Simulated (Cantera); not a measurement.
# Premixed flame

A freely propagating, adiabatic, planar premixed flame of C2H6 : O2 : N2 = 1 : 2.33 : 9.8 (molar parts), unburnt at 625 K and 0.133 bar; mixture-averaged transport, grid criteria slope 0.08 and curve 0.16, no radiation.

Computed with Cantera and GRI-Mech 3.0 (53 species, 325 reactions). Burning velocities carry a grid error of a few per cent, more on coarse grids.

| z (mm) | T (K) | u (m/s) | x C2H6 | x O2 | x HCN | x H2O | x N2O | x CO2 |
|---|---|---|---|---|---|---|---|---|
| -7.93 | 625 | 1.06 | 0.0759 | 0.177 | <1e-8 | 7.56e-5 | <1e-8 | 2.71e-7 |
| -5.29 | 628 | 1.07 | 0.0754 | 0.175 | <1e-8 | 0.000617 | <1e-8 | 4.45e-6 |
| -3.97 | 640 | 1.09 | 0.0746 | 0.173 | 6.20e-8 | 0.00245 | <1e-8 | 3.06e-5 |
| -2.64 | 716 | 1.25 | 0.0711 | 0.164 | 5.95e-7 | 0.0119 | <1e-8 | 0.000317 |
| -1.32 | 1097 | 1.99 | 0.0460 | 0.123 | 5.58e-6 | 0.0510 | <1e-8 | 0.00328 |
| -0.661 | 1440 | 2.69 | 0.0175 | 0.0816 | 1.35e-5 | 0.0846 | <1e-8 | 0.00803 |
| 0 | 1748 | 3.34 | 0.00125 | 0.0399 | 2.83e-5 | 0.115 | <1e-8 | 0.0153 |
| 0.661 | 1917 | 3.69 | 1.23e-5 | 0.0153 | 4.42e-5 | 0.132 | <1e-8 | 0.0227 |
| 1.32 | 1983 | 3.81 | 1.18e-7 | 0.00543 | 4.97e-5 | 0.138 | <1e-8 | 0.0286 |
| 2.64 | 2014 | 3.87 | <1e-8 | 0.000851 | 4.20e-5 | 0.137 | <1e-8 | 0.0357 |
| 5.29 | 2023 | 3.88 | <1e-8 | 0.000242 | 2.25e-5 | 0.135 | <1e-8 | 0.0401 |
| 10.6 | 2027 | 3.88 | <1e-8 | 0.000208 | 6.59e-6 | 0.134 | <1e-8 | 0.0412 |
| 21.1 | 2033 | 3.89 | <1e-8 | 0.000181 | 9.77e-7 | 0.134 | <1e-8 | 0.0411 |
x: mole fraction of selected species; z is measured from the peak of heat release.

- laminar burning velocity = 105 cm/s
- thermal thickness = 2.64 mm
- peak x(HCN) = 4.98e-5
- grid points = 141
